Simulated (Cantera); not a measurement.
Source: NASA polynomial tables (part measured, part estimated), evaluated in Cantera. Values are per mole of reaction as written; species without (g) are pure solids or liquids, kept so even where they would boil at 1 bar. VN, VO: taken at fixed stoichiometry.

**Question.** Between 300 and 1825 K, where is each reaction favourable under standard conditions?
- N(g) + 2 VO = VN + VO2(g)
- 4 O3(g) + 6 VN = 6 VO2(g) + 3 N2(g)

**Answer.** 
- N(g) + 2 VO = VN + VO2(g): ΔG° is -80 kJ at 300 K and -135 kJ at 1825 K; it stays negative (K > 1). ΔH° is -112 kJ and ΔS° 13 J/K at 1825 K.
- 4 O3(g) + 6 VN = 6 VO2(g) + 3 N2(g): ΔG° is -956 kJ at 300 K and -2313 kJ at 1825 K; it stays negative (K > 1). ΔH° is -835 kJ and ΔS° 809 J/K at 1825 K.
